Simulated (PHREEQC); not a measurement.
0.8 mol of Quartz (SiO2) reacts with 1 kg of water at 25 °C by the database's rate law, with 1 m² per mol, salt factor 1. O2 is buffered at 0.21 atm. The system is closed to CO2. Precipitation was switched off in this run.

Base run: PHREEQC, ion-association model, phreeqc.dat. Each further column changes one thing. The table gives dissolved Si (mol/kgw).

```tsv
time (s)	base	surface area ten times larger	temperature from 25 to 40 °C
62500	1.02e-9	1.02e-8	5.78e-9
187500	3.05e-9	3.05e-8	1.73e-8
312500	5.08e-9	5.08e-8	2.89e-8
437500	7.11e-9	7.11e-8	4.05e-8
625000	1.02e-8	1.02e-7	5.78e-8
750000	1.22e-8	1.22e-7	6.94e-8
875000	1.42e-8	1.42e-7	8.09e-8
1000000	1.63e-8	1.62e-7	9.25e-8
```

 At this temperature some constants are extrapolated from 25 °C, and those without enthalpy data are left unchanged.
